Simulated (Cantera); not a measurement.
Input: 1 mol SiCl4, a varied amount of C3H8, 1.2 mol H2, 0.0084 mol C2H2, equilibrated at 10.0 mbar.

Points: T (K) = 1150, 1225, 1300, 1375, 1450, 1525, 1600, 1675, 1750, 1825; n(C3H8) (mol) = 0.049, 0.15, 0.24, 0.34, 0.43, 0.53, 0.63, 0.72, 0.82, 0.92.

Cantera's Mixture.equilibrate('TP', solver="vcs", rtol=1e-11, max_steps=5000) on the NASA tables stopped like this:

```
ERROR: FAILURE its = 5001!

*******************************************************************************
CanteraError thrown by MultiPhase::equilibrate:
VCS solver failed. Return code: -1
*******************************************************************************
```

**Question.** What got this run through?

**Answer.** This is not unique; one that fits is The failure is numerical, not chemical. The same input converged with solver="gibbs", rtol=1e-10, max_steps=50000, and the result passed a check of the equilibrium conditions:
```
   1150      0.049  SiC(b)
   1150       0.15  C(gr) + SiC(b)
   1150       0.24  C(gr) + SiC(b)
   1150       0.34  C(gr) + SiC(b)
   1150       0.43  C(gr) + SiC(b)
   1150       0.53  C(gr) + SiC(b)
   1150       0.63  C(gr) + SiC(b)
   1150       0.72  C(gr) + SiC(b)
   1150       0.82  C(gr) + SiC(b)
   1150       0.92  C(gr) + SiC(b)
   1225      0.049  SiC(b)
   1225       0.15  C(gr) + SiC(b)
   1225       0.24  C(gr) + SiC(b)
   1225       0.34  C(gr) + SiC(b)
   1225       0.43  C(gr) + SiC(b)
   1225       0.53  C(gr) + SiC(b)
   1225       0.63  C(gr) + SiC(b)
   1225       0.72  C(gr) + SiC(b)
   1225       0.82  C(gr) + SiC(b)
   1225       0.92  C(gr) + SiC(b)
   1300      0.049  SiC(b)
   1300       0.15  C(gr) + SiC(b)
   1300       0.24  C(gr) + SiC(b)
   1300       0.34  C(gr) + SiC(b)
   1300       0.43  C(gr) + SiC(b)
   1300       0.53  C(gr) + SiC(b)
   1300       0.63  C(gr) + SiC(b)
   1300       0.72  C(gr) + SiC(b)
   1300       0.82  C(gr) + SiC(b)
   1300       0.92  C(gr) + SiC(b)
   1375      0.049  SiC(b)
   1375       0.15  SiC(b)
   1375       0.24  C(gr) + SiC(b)
   1375       0.34  C(gr) + SiC(b)
   1375       0.43  C(gr) + SiC(b)
   1375       0.53  C(gr) + SiC(b)
   1375       0.63  C(gr) + SiC(b)
   1375       0.72  C(gr) + SiC(b)
   1375       0.82  C(gr) + SiC(b)
   1375       0.92  C(gr) + SiC(b)
   1450      0.049  SiC(b)
   1450       0.15  SiC(b)
   1450       0.24  C(gr) + SiC(b)
   1450       0.34  C(gr) + SiC(b)
   1450       0.43  C(gr) + SiC(b)
   1450       0.53  C(gr) + SiC(b)
   1450       0.63  C(gr) + SiC(b)
   1450       0.72  C(gr) + SiC(b)
   1450       0.82  C(gr) + SiC(b)
   1450       0.92  C(gr) + SiC(b)
   1525      0.049  SiC(b)
   1525       0.15  C(gr) + SiC(b)
   1525       0.24  C(gr) + SiC(b)
   1525       0.34  C(gr) + SiC(b)
   1525       0.43  C(gr) + SiC(b)
   1525       0.53  C(gr) + SiC(b)
   1525       0.63  C(gr) + SiC(b)
   1525       0.72  C(gr) + SiC(b)
   1525       0.82  C(gr) + SiC(b)
   1525       0.92  C(gr) + SiC(b)
   1600      0.049  SiC(b)
   1600       0.15  C(gr) + SiC(b)
   1600       0.24  C(gr) + SiC(b)
   1600       0.34  C(gr) + SiC(b)
   1600       0.43  C(gr) + SiC(b)
   1600       0.53  C(gr) + SiC(b)
   1600       0.63  C(gr) + SiC(b)
   1600       0.72  C(gr) + SiC(b)
   1600       0.82  C(gr) + SiC(b)
   1600       0.92  C(gr) + SiC(b)
   1675      0.049  SiC(b)
   1675       0.15  C(gr) + SiC(b)
   1675       0.24  C(gr) + SiC(b)
   1675       0.34  C(gr) + SiC(b)
   1675       0.43  C(gr) + SiC(b)
   1675       0.53  C(gr) + SiC(b)
   1675       0.63  C(gr) + SiC(b)
   1675       0.72  C(gr) + SiC(b)
   1675       0.82  C(gr) + SiC(b)
   1675       0.92  C(gr) + SiC(b)
   1750      0.049  C(gr) + SiC(b)
   1750       0.15  C(gr) + SiC(b)
   1750       0.24  C(gr) + SiC(b)
   1750       0.34  C(gr) + SiC(b)
   1750       0.43  C(gr) + SiC(b)
   1750       0.53  C(gr) + SiC(b)
   1750       0.63  C(gr) + SiC(b)
   1750       0.72  C(gr) + SiC(b)
   1750       0.82  C(gr) + SiC(b)
   1750       0.92  C(gr) + SiC(b)
   1825      0.049  C(gr) + SiC(b)
   1825       0.15  C(gr) + SiC(b)
   1825       0.24  C(gr) + SiC(b)
   1825       0.34  C(gr) + SiC(b)
   1825       0.43  C(gr) + SiC(b)
   1825       0.53  C(gr) + SiC(b)
   1825       0.63  C(gr) + SiC(b)
   1825       0.72  C(gr) + SiC(b)
   1825       0.82  C(gr) + SiC(b)
   1825       0.92  C(gr) + SiC(b)
```

The gas is ideal and each condensed phase is pure. The tables' values for SiCl3 are old estimates.
